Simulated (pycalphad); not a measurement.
Al-Li solution, phase fcc, at 800 K; mixing quantities and activities refer to the pure elements in the same phase at that temperature, stable or not. Over part of the range this solution is metastable.

All values are pycalphad results on the COST 507 light-alloy database (1999) (1 atm), not direct measurements. These are 1990s assessments: newer ones move some temperatures and phases. Li is not stable in this structure, so the reference rests on SGTE lattice stabilities.

The enthalpy of mixing at x = 0.5 is -6.75 kJ/mol.

Question: Take a regular solution with Ω = 4 ΔH(0.5). How do its activities of Li, and those of an ideal solution, compare with the assessed ones?

Answer: Ω = -27.0 kJ/mol, a = x exp[Ω(1 − x)²/RT].

```tsv
x(Li)	ideal	regular	assessed	assessed / regular
0.02	0.02	0.000405	0.00162	4.0
0.05	0.05	0.00128	0.00423	3.3
0.1	0.1	0.00373	0.00944	2.5
0.2	0.2	0.0149	0.0264	1.8
0.3	0.3	0.0410	0.0601	1.5
0.4	0.4	0.0928	0.124	1.3
0.5	0.5	0.181	0.231	1.3
0.6	0.6	0.313	0.383	1.2
0.7	0.7	0.486	0.566	1.2
0.8	0.8	0.680	0.745	1.1
0.9	0.9	0.864	0.890	1.0
0.95	0.95	0.940	0.948	1.0
0.98	0.98	0.978	0.980	1.0
```
The regular model is symmetric and has no excess entropy; the assessment has an excess entropy of -2.0 J/(mol K) at x = 0.5, and ΔH = -4.15 at x = 0.2 against -4.15 kJ/mol at 0.8.
